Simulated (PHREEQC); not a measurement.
Part of a PHREEQC output (ion-association model, wateq4f.dat) (species under 1e-09 mol/kgw left out):

```
Initial solution 1.

-----------------------------Solution composition------------------------------

	Elements           Molality       Moles

	F                 5.200e-01   5.200e-01
	Na                2.600e-01   2.600e-01

----------------------------Description of solution----------------------------

                                       pH  =   3.174      Charge balance
                                       pe  =   4.000
                        Activity of water  =   0.989
                 Ionic strength (mol/kgw)  =   2.492e-01
                       Mass of water (kg)  =   1.000e+00
                 Total alkalinity (eq/kg)  =  -2.600e-01
                       Temperature (°C)  =  25.00
                  Electrical balance (eq)  =  -1.484e-12
 Percent error, 100*(Cat-|An|)/(Cat+|An|)  =  -0.00
                               Iterations  =   8
                                  Total H  = 1.112724e+02
                                  Total O  = 5.550622e+01

----------------------------Distribution of species----------------------------

                                               Log       Log       Log    mole V
   Species          Molality    Activity  Molality  Activity     Gamma  cm³/mol

   H+              8.493e-04   6.702e-04    -3.071    -3.174    -0.103      0.00
   H2O             5.551e+01   9.888e-01     1.744    -0.005     0.000     18.07
F             5.200e-01
   F-              1.713e-01   1.180e-01    -0.766    -0.928    -0.162     (0)
   HF              1.120e-01   1.186e-01    -0.951    -0.926     0.025     (0)
   HF2-            7.793e-02   5.370e-02    -1.108    -1.270    -0.162     (0)
   H2F2            3.461e-02   3.666e-02    -1.461    -1.436     0.025     (0)
   NaF             1.167e-02   1.236e-02    -1.933    -1.908     0.025     (0)
Na            2.600e-01
   Na+             2.483e-01   1.820e-01    -0.605    -0.740    -0.135     (0)
   NaF             1.167e-02   1.236e-02    -1.933    -1.908     0.025     (0)

------------------------------Saturation indices-------------------------------

  Phase               SI** log IAP   log K(298 K,   1 atm)

  H2(g)           -14.35    -17.50   -3.15  H2
  H2O(g)           -1.51     -0.00    1.51  H2O
  O2(g)           -54.50    -57.39   -2.89  O2

**For a gas, SI = log10(fugacity). Fugacity = pressure * phi / 1 atm.
  For ideal gases, phi = 1.
```

### Question
What share of the Na does its main species hold, and what mean charge does dissolved Na carry?

### Answer
Na+ holds 96 % of the Na; over all its species the charge per Na is 0.96.

This is a speciation only: nothing precipitates in the calculation. wateq4f.dat counts part of the HF as a dimer, H2F2, which phreeqc.dat doesn't know; its constant is uncertain. Rows of some solids may be left out of the saturation table. The pe isn't typed and stays at its default of 4, so the indices of metals, sulfur and redox gases mean little.
